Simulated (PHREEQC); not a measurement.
Alkaline etch or developer: an equilibrium model

Dissolve 6 mmol/kgw TMAH and 0.073 mmol/kgw NaAlO2 at 25 °C. Closed to the air; pH follows from the charge balance.

All values are PHREEQC results (ion-association model, phreeqc.dat), not measurements.

Give the saturation index SI = log(IAP/K) of Al(OH)3(a) (Al(OH)3), Gibbsite (Al(OH)3), before anything precipitates. Which could form?

Al(OH)3(a) -4.04; Gibbsite -1.35. All of them are undersaturated. (pH 11.74.)

(CH3)4N+ isn't in the database: it is added as a free cation with an ion size of 4 Å.

A positive SI says that a solid can form, not how fast.
